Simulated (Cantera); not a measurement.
Source: NASA polynomial tables (part measured, part estimated), evaluated in Cantera. Values are per mole of reaction as written; species without (g) are pure solids or liquids, kept so even where they would boil at 1 bar. TiN: taken at fixed stoichiometry.

2 TiN + 6 NH4Cl + Cl2(g) → 8 NH3(g) + 2 TiCl4, with ΔH° = 586.7 kJ and ΔS° = 1193.2 J/K at 300 K.

Problem. How far is the shortcut ΔG° ≈ ΔH°(300 K) − T·ΔS°(300 K) from the full temperature-dependent value at 448, 473, 498, 523, 548 K?

Solution. 
```json
[
 {"T (K)": "448", "shortcut (kJ)": "52.1", "full (kJ)": "55.1", "difference (kJ)": "-3.0", "difference in log10 K": "0.35"},
 {"T (K)": "473", "shortcut (kJ)": "22.3", "full (kJ)": "27.3", "difference (kJ)": "-5.0", "difference in log10 K": "0.55"},
 {"T (K)": "498", "shortcut (kJ)": "-7.6", "full (kJ)": "0.0", "difference (kJ)": "-7.6", "difference in log10 K": "0.79"},
 {"T (K)": "523", "shortcut (kJ)": "-37.4", "full (kJ)": "-27.2", "difference (kJ)": "-10.2", "difference in log10 K": "1.02"},
 {"T (K)": "548", "shortcut (kJ)": "-67.2", "full (kJ)": "-54.3", "difference (kJ)": "-12.9", "difference in log10 K": "1.23"}
]
```
The shortcut ignores the heat-capacity change of the reaction.
